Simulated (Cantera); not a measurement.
An adiabatic, constant-volume homogeneous reactor starts with C2H4 : O2 : N2 = 1 : 1.67 : 6.27 (molar parts), equivalence ratio 1.8, at 1098 K and 750 Torr. Integrator tolerance rtol = 1e-08.

Computed with Cantera and GRI-Mech 3.0 (53 species, 325 reactions). GRI-Mech 3.0 was tuned for natural gas; its chemistry of ethylene as a main component is partial and can be far from experiment.

Task: What does this change do: initial temperature 1098 to 1150 K?

Result: 
| quantity | before | after |
|---|---|---|
| time of steepest temperature rise | 10.7 ms | 2.07 ms |
| temperature at 0.100 s | 2893 K | 2916 K |
| equilibrium temperature | 2893 K | 2916 K |
| x(C2H4) at 0.100 s | <1e-12 (gas-phase equilibrium <1e-12) | <1e-12 (gas-phase equilibrium <1e-12) |
| x(O2) at 0.100 s | 0.000377 (gas-phase equilibrium 0.000377) | 0.000453 (gas-phase equilibrium 0.000453) |
| x(O) at 0.100 s | 0.000863 (gas-phase equilibrium 0.000863) | 0.00105 (gas-phase equilibrium 0.00105) |
| x(C2H2) at 0.100 s | <1e-12 (gas-phase equilibrium <1e-12) | <1e-12 (gas-phase equilibrium <1e-12) |
| x(CH4) at 0.100 s | 8.47e-12 (gas-phase equilibrium 9.61e-12) | 7.32e-12 (gas-phase equilibrium 8.33e-12) |

Task: What does this change do: initial temperature 1098 to 1725 K?

Result: 
```csv
quantity,before,after
time of steepest temperature rise,10.7 ms,13.3 µs
temperature at 0.100 s,2893 K,3116 K
equilibrium temperature,2893 K,3116 K
x(C2H4) at 0.100 s,<1e-12 (gas-phase equilibrium <1e-12),<1e-12 (gas-phase equilibrium <1e-12)
x(O2) at 0.100 s,0.000377 (gas-phase equilibrium 0.000377),0.00180 (gas-phase equilibrium 0.00180)
x(O) at 0.100 s,0.000863 (gas-phase equilibrium 0.000863),0.00483 (gas-phase equilibrium 0.00483)
x(C2H2) at 0.100 s,<1e-12 (gas-phase equilibrium <1e-12),<1e-12 (gas-phase equilibrium <1e-12)
x(CH4) at 0.100 s,8.47e-12 (gas-phase equilibrium 9.61e-12),2.28e-12 (gas-phase equilibrium 2.68e-12)
```
Above 3000 K some thermodynamic fits are extrapolated.
